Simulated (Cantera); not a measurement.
Input: 1 mol CCl4, 0.025 mol Si, 4.8 mol H2, at 0.338 Torr.

Equilibrium computed with Cantera from the NASA thermochemical tables; the gas is ideal and each condensed phase is pure. Candidate condensed phases: C, C6H6, C7H8, C8H18, Si, SiC; 109 gas species. The tables' values for SiCl3 are old estimates; treat these amounts as uncertain. Kinetics and transport are ignored. All values below are at 1225 °C.

Base state: HCl 0.580, H2 0.415, SiCl2 0.00348, Cl 0.000588, H 0.000522, SiCl3 0.000168, SiCl4 2.58e-5 (mole fractions); condensed: C(graphite).

Q: What changes in the equilibrium state with this change: CCl4 replaced by CHF3?

A: 
```
species             before    after
----------------  --------  -------
H2                   0.415    0.568
HF                       0    0.428
SiF4                     0  0.00359
HCl                  0.580        0
SiCl2              0.00348        0
Cl                0.000588        0
SiCl3             0.000168        0
C(graphite), mol     1.000    1.000
```
The tables' values for SiF3 are old estimates; treat these amounts as uncertain.

Q: What changes in the equilibrium state with this change: Si from 0.025 to 0.08 mol?

A: 
```json
[
 {"species": "HCl", "before": "0.580", "after": "0.563"},
 {"species": "H2", "before": "0.415", "after": "0.424"},
 {"species": "SiCl2", "before": "0.00348", "after": "0.0112"},
 {"species": "SiCl3", "before": "0.000168", "after": "0.000517"},
 {"species": "SiCl4", "before": "2.58e-5", "after": "7.65e-5"},
 {"species": "Cl", "before": "0.000588", "after": "0.000565"},
 {"species": "H", "before": "0.000522", "after": "0.000527"},
 {"species": "C(graphite), mol", "before": "1.000", "after": "1.000"}
]
```
